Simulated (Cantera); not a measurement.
Standard-state values (1 bar) from the NASA 1993 polynomials, evaluated with Cantera. Values are per mole of reaction as written; species without (g) are pure solids or liquids, kept so even where they would boil at 1 bar.

2 CrO3(g) + N2O(g) = 2 CrN + 7 O(g)

```
T (K)  ΔH° (kJ)  ΔS° (J/K)  ΔG° (kJ)  log10 K
-----  --------  ---------  --------  -------
1498          ?          ?         ?        ?
1548          ?          ?         ?        ?
1598     2076.8      544.2    1207.3   -39.46
1648     2078.7      545.3    1180.0   -37.40
1698     2080.6      546.5    1152.8   -35.46
1748          ?          ?         ?        ?
```

Q: Some entries are withheld; supply them.

A: 
- 1498, ΔH° (kJ): 2073.1
- 1498, ΔS° (J/K): 541.7
- 1498, ΔG° (kJ): 1261.6
- 1498, log10 K: -43.99
- 1548, ΔH° (kJ): 2075.0
- 1548, ΔS° (J/K): 543.0
- 1548, ΔG° (kJ): 1234.5
- 1548, log10 K: -41.65
- 1748, ΔH° (kJ): 2082.5
- 1748, ΔS° (J/K): 547.6
- 1748, ΔG° (kJ): 1125.4
- 1748, log10 K: -33.63
